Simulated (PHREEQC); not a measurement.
Part of a PHREEQC output (ion-association model, wateq4f.dat) (species under 1e-09 mol/kgw left out):

```
Initial solution 1.

-----------------------------Solution composition------------------------------

	Elements           Molality       Moles

	C(4)              1.610e-02   1.610e-02  Equilibrium with CO2(g)
	F                 2.000e-01   2.000e-01
	N(-3)             3.200e-05   3.200e-05
	Na                1.000e-01   1.000e-01

----------------------------Description of solution----------------------------

                                       pH  =   3.365      Charge balance
                                       pe  =   4.000
                        Activity of water  =   0.995
                 Ionic strength (mol/kgw)  =   9.819e-02
                       Mass of water (kg)  =   1.000e+00
                 Total alkalinity (eq/kg)  =  -1.000e-01
                       Total CO2 (mol/kg)  =   1.610e-02
                       Temperature (°C)  =  60.00
                  Electrical balance (eq)  =  -4.653e-14
 Percent error, 100*(Cat-|An|)/(Cat+|An|)  =  -0.00
                               Iterations  =  10
                                  Total H  = 1.111126e+02
                                  Total O  = 5.553845e+01

----------------------------Distribution of species----------------------------

                                               Log       Log       Log    mole V
   Species          Molality    Activity  Molality  Activity     Gamma  cm³/mol

   H+              5.286e-04   4.317e-04    -3.277    -3.365    -0.088      0.00
   H2O             5.551e+01   9.951e-01     1.744    -0.002     0.000     18.32
C(4)          1.610e-02
   CO2             1.608e-02   1.644e-02    -1.794    -1.784     0.010     (0)
   HCO3-           2.499e-05   1.943e-05    -4.602    -4.712    -0.109     (0)
   NaHCO3          8.036e-07   8.220e-07    -6.095    -6.085     0.010     (0)
F             2.000e-01
   F-              7.481e-02   5.608e-02    -1.126    -1.251    -0.125     (0)
   HF              6.943e-02   7.102e-02    -1.158    -1.149     0.010     (0)
   HF2-            2.335e-02   1.750e-02    -1.632    -1.757    -0.125     (0)
   H2F2            3.358e-03   3.435e-03    -2.474    -2.464     0.010     (0)
   NaF             2.374e-03   2.428e-03    -2.625    -2.615     0.010     (0)
N(-3)         3.200e-05
   NH4+            3.200e-05   2.460e-05    -4.495    -4.609    -0.114     (0)
Na            1.000e-01
   Na+             9.763e-02   7.523e-02    -1.010    -1.124    -0.113     (0)
   NaF             2.374e-03   2.428e-03    -2.625    -2.615     0.010     (0)
   NaHCO3          8.036e-07   8.220e-07    -6.095    -6.085     0.010     (0)

------------------------------Saturation indices-------------------------------

  Phase               SI** log IAP   log K(333 K,   1 atm)

  CO2(g)           -0.00     -1.78   -1.78  CO2
  H2(g)           -14.73    -18.02   -3.29  H2
  H2O(g)           -0.70     -0.00    0.70  H2O
  Nahcolite        -5.57     -5.84   -0.26  NaHCO3
  Natron          -13.66    -13.76   -0.10  Na2CO3:10H2O
  NH3(g)          -10.67     -9.53    1.14  NH3
  O2(g)           -43.18    -46.25   -3.06  O2
  Thermonatrite   -13.65    -13.74   -0.09  Na2CO3:H2O
  Trona           -17.40    -19.58   -2.18  NaHCO3:Na2CO3:2H2O

**For a gas, SI = log10(fugacity). Fugacity = pressure * phi / 1 atm.
  For ideal gases, phi = 1.
```

**Question.** What share of the Na does its main species hold, and what mean charge does dissolved Na carry?

**Answer.** Na+ holds 98 % of the Na; over all its species the charge per Na is 0.98.

This is a speciation only: nothing precipitates in the calculation. Species that the database lacks are ignored. At this temperature some constants are extrapolated from 25 °C, and those without enthalpy data are left unchanged. Rows of some solids may be left out of the saturation table. The pe isn't typed and stays at its default of 4, so the indices of metals, sulfur and redox gases mean little. Solids whose constants lack an enthalpy keep their 25 °C log K in the table.
